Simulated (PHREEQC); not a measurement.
0.92 g of hydrous ferric oxide (600 m²/g; 0.2 weak and 0.005 strong sites per Fe, Dzombak-Morel constants, diffuse double layer) in 1 kg of water with 0.1 mol/kgw of an inert sodium salt and 0.0083 mmol/kgw NaAsO2, at 25 °C; the pH is set by adding NaOH or the inert anion's acid. No oxygen is let in. No CO2 enters from the air. Precipitation was switched off in this run.

Computed with PHREEQC (ion-association model, wateq4f.dat).

```tsv
pH	As sorbed (%)	surface charge σ (C/m²)	surface potential ψ (mV)
4	98.6	0.320	146
4.38	99.2	0.285	140
4.75	99.4	0.244	132
5.12	99.6	0.201	123
5.5	99.7	0.159	111
5.88	99.7	0.122	98
6.25	99.7	0.091	84
6.62	99.7	0.066	69
7	99.8	0.045	52
7.38	99.8	0.027	35
7.75	99.7	0.013	17
8.12	99.7	0.000	0
8.5	99.7	-0.014	-19
8.88	99.6	-0.029	-37
9.25	99.3	-0.046	-54
9.62	98.8	-0.067	-70
10	97.3	-0.094	-85
```
